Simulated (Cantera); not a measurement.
# Reactions in the system Ca-N-O

Cantera with NASA thermochemical tables; ideal gases at 1 bar, condensed phases pure. Values are per mole of reaction as written; species without (g) are pure solids or liquids, kept so even where they would boil at 1 bar.

NO(g) + CaO ⇌ NO2(g) + Ca

```tsv
T (K)	ΔH° (kJ)	ΔS° (J/K)	ΔG° (kJ)	log10 K	condensed phases
300	578.0	33.7	567.9	-98.88	CaO(s), Ca(s)
473	576.5	29.6	562.5	-62.11	CaO(s), Ca(s)
573	575.8	28.3	559.6	-51.01	CaO(s), Ca(s)
673	575.4	27.6	556.8	-43.21	CaO(s), Ca(s)
773	575.9	28.4	554.0	-37.43	CaO(s), Ca(s)
873	575.5	27.9	551.2	-32.98	CaO(s), Ca(s)
973	575.1	27.5	548.4	-29.44	CaO(s), Ca(s)
1073	575.0	27.3	545.6	-26.56	CaO(s), Ca(s)
1173	583.6	35.1	542.5	-24.16	CaO(s), Ca(l)
1273	583.9	35.3	539.0	-22.11	CaO(s), Ca(l)
1373	584.2	35.5	535.4	-20.37	CaO(s), Ca(l)
1473	584.4	35.7	531.8	-18.86	CaO(s), Ca(l)
```
